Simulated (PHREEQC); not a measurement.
PHREEQC input (ion-association model, phreeqc.dat):

```
SOLUTION 1
  temp 25
  units mmol/kgw
  pH 7 charge
  Cl 5.1
  K 5.1
END
USE solution 1
INCREMENTAL_REACTIONS true
KINETICS 1
  Pyrite
    -m0 0.11
    -parms 0.4 0.67 0.5 -0.11
  -steps 2.5e+06 2.5e+06 2.5e+06 2.5e+06 2.5e+06 2.5e+06 2.5e+06 2.5e+06 2.5e+06 2.5e+06 2.5e+06 2.5e+06 2.5e+06 2.5e+06 2.5e+06 2.5e+06
  -cvode true
EQUILIBRIUM_PHASES 1
  O2(g) -0.68 10
SELECTED_OUTPUT 1
  -reset false
  -pH true
  -pe true
  -ionic_strength true
  -water true
  -kinetic_reactants Pyrite
  -totals Cl Fe K S Fe(2) Fe(3) S(-2) S(6)
  -molalities H+ K+ Fe+2 Cl- SO4-2 OH- O2 HSO4- S-2 HS-
    H2S KSO4- FeOH+ Fe(OH)3- FeCl+ FeSO4 FeHSO4+ Fe(HS)2 Fe(HS)3- Fe+3
    FeOH+2 Fe(OH)2+ Fe(OH)3 Fe(OH)4- Fe(OH)2 Fe2(OH)2+4 Fe3(OH)4+5 FeCl+2 FeCl2+ FeCl3
    FeSO4+ FeHSO4+2 Fe(SO4)2-
  -saturation_indices Pyrite Fe(OH)3(a) Sylvite Jarosite-K
PRINT
  -reset false
END
```

Selected output (columns that matter, 16 of 16 rows; time (s) added in front):

```
time (s)	pH	mu	Cl	Fe	K	S	m_H+	m_K+	si_Pyrite	si_Fe(OH)3(a)	si_Sylvite	si_Jarosite-K	k_Pyrite	dk_Pyrite
2.5e+06	3.4182	0.0062809	0.0051	0.00018822	0.0051	0.00037645	0.00041168	0.0050912	-226.61	-0.0135	-5.5595	4.0472	0.10981	-0.00018822
5e+06	3.2108	0.0072233	0.0051	0.00035478	0.0051	0.00070956	0.00066651	0.0050849	-225.47	-0.1675	-5.565	4.6705	0.10965	-0.00016655
7.5e+06	3.0982	0.0080151	0.0051001	0.00051485	0.0051001	0.0010297	0.00086673	0.00508	-224.88	-0.2815	-5.5693	4.9141	0.10949	-0.00016007
1e+07	3.0211	0.0087084	0.0051001	0.00067098	0.0051001	0.001342	0.0010381	0.0050757	-224.5	-0.3752	-5.573	5.0304	0.10933	-0.00015612
1.25e+07	2.9621	0.0093341	0.0051001	0.00082427	0.0051001	0.0016485	0.0011919	0.0050719	-224.22	-0.4563	-5.5761	5.0881	0.10918	-0.00015329
1.5e+07	2.9141	0.0099109	0.0051001	0.00097532	0.0051001	0.0019506	0.001334	0.0050685	-224	-0.5285	-5.5789	5.1141	0.10902	-0.00015105
1.75e+07	2.8734	0.010451	0.0051001	0.0011245	0.0051001	0.002249	0.0014676	0.0050654	-223.82	-0.5941	-5.5815	5.1213	0.10888	-0.00014919
2e+07	2.838	0.010962	0.0051001	0.0012721	0.0051001	0.0025442	0.0015949	0.0050625	-223.67	-0.6543	-5.5838	5.1165	0.10873	-0.00014759
2.25e+07	2.8066	0.011449	0.0051001	0.0014183	0.0051001	0.0028366	0.0017173	0.0050597	-223.53	-0.7103	-5.586	5.1039	0.10858	-0.00014618
2.5e+07	2.7783	0.011917	0.0051001	0.0015632	0.0051001	0.0031264	0.0018356	0.0050571	-223.42	-0.7626	-5.588	5.086	0.10844	-0.00014492
2.75e+07	2.7525	0.01237	0.0051001	0.001707	0.0051001	0.003414	0.0019505	0.0050546	-223.31	-0.8117	-5.59	5.0645	0.10829	-0.00014377
3e+07	2.7288	0.012809	0.0051001	0.0018497	0.0051001	0.0036994	0.0020627	0.0050523	-223.22	-0.8581	-5.5918	5.0405	0.10815	-0.00014272
3.25e+07	2.7069	0.013236	0.0051001	0.0019915	0.0051001	0.0039829	0.0021724	0.00505	-223.14	-0.902	-5.5935	5.0149	0.10801	-0.00014174
3.5e+07	2.6864	0.013652	0.0051001	0.0021323	0.0051001	0.0042646	0.0022799	0.0050478	-223.06	-0.9438	-5.5952	4.9881	0.10787	-0.00014083
3.75e+07	2.6672	0.01406	0.0051001	0.0022723	0.0051001	0.0045446	0.0023855	0.0050456	-222.99	-0.9836	-5.5968	4.9606	0.10773	-0.00013998
4e+07	2.6492	0.01446	0.0051002	0.0024115	0.0051002	0.0048229	0.0024893	0.0050436	-222.92	-1.0216	-5.5983	4.9327	0.10759	-0.00013918
```

Along this series the solution becomes supersaturated in solids that the run did not let form, among them Jarosite-K. Species that the database lacks are ignored.
